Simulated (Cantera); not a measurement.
Standard-state values (1 bar) from the NASA 1993 polynomials, evaluated with Cantera. Values are per mole of reaction as written; species without (g) are pure solids or liquids, kept so even where they would boil at 1 bar.

a) 0.8 Ta + O2(g) ⇌ 0.4 Ta2O5
b) V + O2(g) ⇌ VO2(g)
c) 2 Hg + O2(g) ⇌ 2 HgO
d) Nb + O2(g) ⇌ NbO2

Task: Order these by ΔG° at 548 K, most negative first.

Result: a (-720 kJ), d (-693 kJ), b (-249 kJ), c (-64 kJ)
